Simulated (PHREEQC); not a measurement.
Part of a PHREEQC output (ion-association model, phreeqc.dat) (species under 1e-09 mol/kgw left out):

```
Initial solution 1.

-----------------------------Solution composition------------------------------

	Elements           Molality       Moles

	F                 1.871e-02   1.871e-02
	N(-3)             4.300e-04   4.300e-04
	Si                7.000e-05   7.000e-05

----------------------------Description of solution----------------------------

                                       pH  =   2.494      Charge balance
                                       pe  =   4.000
    Specific Conductance (µS/cm,  20°C)  = 1201
                        Density (g/cm³)  =   0.99840
                               Volume (L)  =   1.00199
                        Activity of water  =   1.000
                 Ionic strength (mol/kgw)  =   3.907e-03
                       Mass of water (kg)  =   1.000e+00
                 Total alkalinity (eq/kg)  =  -1.828e-02
                       Temperature (°C)  =  20.00
                  Electrical balance (eq)  =  -7.400e-18
 Percent error, 100*(Cat-|An|)/(Cat+|An|)  =  -0.00
                               Iterations  =  11
                                  Total H  = 1.110322e+02
                                  Total O  = 5.550622e+01

----------------------------Distribution of species----------------------------

                                               Log       Log       Log    mole V
   Species          Molality    Activity  Molality  Activity     Gamma  cm³/mol

   H+              3.407e-03   3.204e-03    -2.468    -2.494    -0.027      0.00
   H2O             5.551e+01   9.996e-01     1.744    -0.000     0.000     18.05
F             1.871e-02
   HF              1.441e-02   1.442e-02    -1.841    -1.841     0.000     12.26
   F-              3.511e-03   3.280e-03    -2.455    -2.484    -0.029     -1.36
   HF2-            1.861e-04   1.740e-04    -3.730    -3.759    -0.029     21.84
   SiF6-2          7.000e-05   5.375e-05    -4.155    -4.270    -0.115     42.34
N(-3)         4.300e-04
   NH4+            4.300e-04   4.012e-04    -3.367    -3.397    -0.030     17.82
Si            7.000e-05
   SiF6-2          7.000e-05   5.375e-05    -4.155    -4.270    -0.115     42.34

------------------------------Saturation indices-------------------------------

  Phase               SI** log IAP   log K(293 K,   1 atm)

  Chalcedony       -6.16     -9.77   -3.61  SiO2
  H2(g)           -13.03    -16.12   -3.09  H2
  H2O(g)           -1.63     -0.00    1.63  H2O
  NH3(g)          -12.21    -10.30    1.90  NH3
  O2(g)           -58.93    -61.79   -2.85  O2
  Quartz           -5.72     -9.77   -4.06  SiO2
  SiO2(a)          -7.02     -9.77   -2.75  SiO2

**For a gas, SI = log10(fugacity). Fugacity = pressure * phi / 1 atm.
  For ideal gases, phi = 1.
```

Task: What share of the F does its main species hold, and what mean charge does dissolved F carry?

Result: HF holds 77 % of the F; over all its species the charge per F is -0.21.

This is a speciation only: nothing precipitates in the calculation. SiF6-2 is the database's only silicon fluoride. Rows of some solids may be left out of the saturation table. The pe isn't typed and stays at its default of 4, so the indices of metals, sulfur and redox gases mean little. The printed conductance leaves out ions that have no diffusion coefficient in the database.
